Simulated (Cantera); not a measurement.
What does this Cantera script print?

```python
import numpy as np
import cantera as ct

gas_names = """
    O2 H2
""".split()
cond_names = """
    CsOH(a) CsOH(b) CsOH(c) CsOH(L) Cs(cr) Cs(L)
""".split()


def load(file, names, dense=False):
    # The tables refer to 1 bar. Condensed volumes are neglected.
    table = {s.name: s for s in ct.Species.list_from_file(file)}
    out = []
    for n in names:
        d = dict(table[n].input_data)
        d["thermo"] = dict(d["thermo"], **{"reference-pressure": 1e5})
        if dense:
            d["equation-of-state"] = {"model": "constant-volume", "density": "1e6 g/cm^3"}
        out.append(ct.Species.from_dict(d))
    return out


species = {s.name: s for s in load("nasa_gas.yaml", gas_names) + load("nasa_condensed.yaml", cond_names)}
# Each term lists the table entries of one substance; the one whose range holds T is used.
reactions = {
    '2 CsOH = O2(g) + H2(g) + 2 Cs':
        [(-2, ['CsOH(a)', 'CsOH(b)', 'CsOH(c)', 'CsOH(L)']), (1, ['O2']), (1, ['H2']), (2, ['Cs(cr)', 'Cs(L)'])],
}


def pick(names, T):
    return next(species[n] for n in names if species[n].thermo.min_temp <= T <= species[n].thermo.max_temp)


results = []
for label, terms in reactions.items():
    print(label)
    print("     T/K   dH/kJ  dS/(J/K)   dG/kJ   log10 K")
    for T in [300, 425, 625, 825, 1025, 1225]:
        used = [(nu, pick(names, T)) for nu, names in terms]
        dH = sum(nu * s.thermo.h(T) for nu, s in used) / 1e6
        dS = sum(nu * s.thermo.s(T) for nu, s in used) / 1e3
        dG = dH - T * dS / 1e3
        logK = -dG * 1e6 / (ct.gas_constant * T * np.log(10))
        results.append((label, T, dH, dS, dG, logK, [s.name for _, s in used]))
        print(f"{T:8g} {dH:8.1f} {dS:8.1f} {dG:8.1f} {logK:8.2f}")
```

It prints:

```
2 CsOH = O2(g) + H2(g) + 2 Cs
     T/K   dH/kJ  dS/(J/K)   dG/kJ   log10 K
     300    833.4    308.7    740.8  -128.98
     425    832.4    309.3    701.0   -86.15
     625    802.9    253.3    644.6   -53.87
     825    794.5    241.6    595.1   -37.68
    1025    786.6    233.0    547.7   -27.91
    1225    779.7    226.9    501.8   -21.39
```

Standard-state values (1 bar) from the NASA 1993 polynomials, evaluated with Cantera. Condensed species are held in their standard states even where they would react or evaporate.
